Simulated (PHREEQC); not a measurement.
0.05 mol of Barite (BaSO4) is brought to equilibrium with 1 kg of water holding 0.003 mol/kgw NaCl, at 51 °C, the pH being set by adding NaOH or HCl. O2 is buffered at 0.21 atm. No CO2 enters from the air. Only these solids could form: Barite.

All values are PHREEQC results (ion-association model, wateq4f.dat), not measurements.

```tsv
pH	dissolved Ba (mol/kgw)	dissolved S (mol/kgw)	NaSO4- (mol/kgw)
4	1.93e-5	1.93e-5	2.52e-7
4.67	1.91e-5	1.91e-5	2.54e-7
6	1.91e-5	1.91e-5	2.54e-7
6.67	1.90e-5	1.90e-5	2.54e-7
7.33	1.90e-5	1.90e-5	2.54e-7
8.67	1.91e-5	1.91e-5	2.57e-7
9.33	1.91e-5	1.91e-5	2.65e-7
10	1.95e-5	1.95e-5	3.05e-7
11.33	2.57e-5	2.57e-5	1.39e-6
12	4.08e-5	4.08e-5	5.94e-6
```

Away from 25 °C the constants follow the database's enthalpies or fits; those with neither stay at their 25 °C values.
